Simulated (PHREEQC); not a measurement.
Predominance of Mn at 25 °C: total Mn 1e-05 mol/kgw, in an inert sodium salt; pH is set by adding NaOH or an inert acid, and the ionic strength runs from 0.10 to 0.53 mol/kgw over the map. No CO2 enters from the air. The second axis is log10 of total C(4) in mol/kgw; Mn is present as Mn(2), closed to oxygen. Solids allowed: Rhodochrosite, Pyrochroite. Others were left out.  Each point names the form that holds most of the Mn.

All values are PHREEQC results (ion-association model, wateq4f.dat), not measurements.

```
log total C(4) | pH from 1 to 9 in steps of 0.5
    -1 | 11111111111322222
 -1.42 | 11111111111122222
 -1.83 | 11111111111112222
 -2.25 | 11111111111112222
 -2.67 | 11111111111111222
 -3.08 | 11111111111111122
  -3.5 | 11111111111111112
 -3.92 | 11111111111111111
 -4.33 | 11111111111111111
 -4.75 | 11111111111111111
 -5.17 | 11111111111111111
 -5.58 | 11111111111111111
    -6 | 11111111111111111
```

Key: 1 = Mn+2, 2 = Rhodochrosite (solid), 3 = MnHCO3+.

Phases and species missing from the database can't appear, and slow reactions may keep a real system off this map.
